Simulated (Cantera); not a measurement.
Mixture: C₂H₄ : O₂ : N₂ = 1 : 4.84 : 18.2 (molar parts), equivalence ratio 0.62, at 130000 Pa, adiabatic and at constant volume. Ignition delay is the time to a rise of 400 K.

Computed with Cantera and GRI-Mech 3.0 (53 species, 325 reactions). GRI-Mech 3.0 was tuned for natural gas; its chemistry of ethylene as a main component is partial and can be far from experiment. Where the delays flatten at high temperature, the 400 K rule measures the pace of heat release, not the induction time.

Predict: delay at 1275 K; delay at 1425 K; delay at 1575 K; delay at 1725 K; apparent activation energy between 1650 and 1800 K.


* **delay at 1275 K**: 0.117 ms
* **delay at 1425 K**: 40.3 µs
* **delay at 1575 K**: 21.0 µs
* **delay at 1725 K**: 12.9 µs
* **apparent activation energy between 1650 and 1800 K**: 73 kJ/mol
